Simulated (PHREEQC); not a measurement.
Model water analysis in mg/L, 25 °C, pH 7.03, pe 10.8:

| constituent | mg/L |
|---|---|
| Na | 23 |
| K | 3.63 |
| Ca | 13.4 |
| Mg | 4.63 |
| Cl | 26.6 |
| S(6) as SO4 | 27.3 |
| Alkalinity as HCO3 | 52.7 |
| Si as SiO2 | 1.27 |
| F | 0.144 |
| Ni | 0.095 |
| O(0) (dissolved oxygen) | 0.355 |
| Ba | 2.75 |

Valence states are taken as typed.

The numbers come from PHREEQC with the ion-association model, wateq4f.dat.

This is a speciation only: nothing precipitates in the calculation.

### Question
What charge-balance error does the model give?

### Answer
charge-balance error -0.1 %.

### Question
In which forms is Ni present?

### Answer
NiCO3 68 %, Ni+2 29 %, NiHCO3+ 2.7 %, NiSO4 0.9 % of the Ni.

Saturation is exceeded, for instance for Barite; the values hold only as long as no solid forms. Complexes and solids missing from the database can't appear. SiF6-2 is the database's only silicon fluoride. The database's nickel carbonate constants are estimates that later reviews lower a good deal.
